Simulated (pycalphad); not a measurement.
Source of the numbers: pycalphad with the COST 507 light-alloy database (1999); pressure 1 atm. These are 1990s assessments: newer ones move some temperatures and phases.

Which phases does Mg-62 at.% Zn hold at 577 K, with what compositions and amounts?

MG2ZN3 with 60.0 at.% Zn and LAVES_C14 with 66.5 at.% Zn. The lever rule gives (62 − 60.0)/(66.5 − 60.0) = 0.31 of LAVES_C14 and 0.69 of MG2ZN3.

Which phases does Mg-58 at.% Zn hold at 350 K, with what compositions and amounts?

MGZN with 52.0 at.% Zn and MG2ZN3 with 60.0 at.% Zn. The lever rule gives (58 − 52.0)/(60.0 − 52.0) = 0.75 of MG2ZN3 and 0.25 of MGZN.

Which phases does Mg-43 at.% Zn hold at 723 K, with what compositions and amounts?

liquid with 38.8 at.% Zn and LAVES_C14 with 66.1 at.% Zn. The lever rule gives (43 − 38.8)/(66.1 − 38.8) = 0.15 of LAVES_C14 and 0.85 of liquid.

Which phases does Mg-89 at.% Zn hold at 363 K, with what compositions and amounts?

MG2ZN11 with 84.6 at.% Zn and hcp (Zn) with >99.99 at.% Zn. The lever rule gives (89 − 84.6)/(100.0 − 84.6) = 0.29 of hcp (Zn) and 0.71 of MG2ZN11.

Database names, with the compositions (at.%) that they take in these runs: LAVES_C14: Zn 66 Mg 33; MG2ZN3: Zn 60 Mg 40; MG2ZN11: Zn 85 Mg 15; MGZN: Zn 52 Mg 48.
